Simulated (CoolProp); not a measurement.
A simple Rankine cycle with diethyl ether: condensing at 289.15 K, boiler at 0.752 MPa, turbine inlet 419.3 K, turbine efficiency 0.7, pump efficiency 0.8, no recuperator. Each further row changes one setting.

Model: reference Helmholtz-energy equation of state, Thol 2014, in CoolProp.

```json
[
 {"case": "as stated", "thermal efficiency (%)": "…", "net work (kJ/kg)": "…", "heat in (kJ/kg)": "593", "turbine exit temperature (K)": "370.1", "volume ratio over the turbine": "…"},
 {"case": "turbine inlet 439.3 K", "thermal efficiency (%)": "12.8", "net work (kJ/kg)": "…", "heat in (kJ/kg)": "…", "turbine exit temperature (K)": "390.4", "volume ratio over the turbine": "14.6"},
 {"case": "condensing temperature 281.15 K", "thermal efficiency (%)": "14.1", "net work (kJ/kg)": "…", "heat in (kJ/kg)": "611", "turbine exit temperature (K)": "364.9", "volume ratio over the turbine": "20.5"},
 {"case": "boiler pressure 0.526 MPa", "thermal efficiency (%)": "11.5", "net work (kJ/kg)": "68.7", "heat in (kJ/kg)": "600", "turbine exit temperature (K)": "377.9", "volume ratio over the turbine": "10.1"},
 {"case": "turbine efficiency 0.6", "thermal efficiency (%)": "…", "net work (kJ/kg)": "65.6", "heat in (kJ/kg)": "593", "turbine exit temperature (K)": "376.0", "volume ratio over the turbine": "…"}
]
```

Problem. Fill in the missing entries.

Solution. 
- as stated, thermal efficiency (%): 12.9
- as stated, net work (kJ/kg): 76.7
- as stated, volume ratio over the turbine: 14.8
- turbine inlet 439.3 K, net work (kJ/kg): 81.5
- turbine inlet 439.3 K, heat in (kJ/kg): 637
- condensing temperature 281.15 K, net work (kJ/kg): 85.9
- turbine efficiency 0.6, thermal efficiency (%): 11.1
- turbine efficiency 0.6, volume ratio over the turbine: 15.0
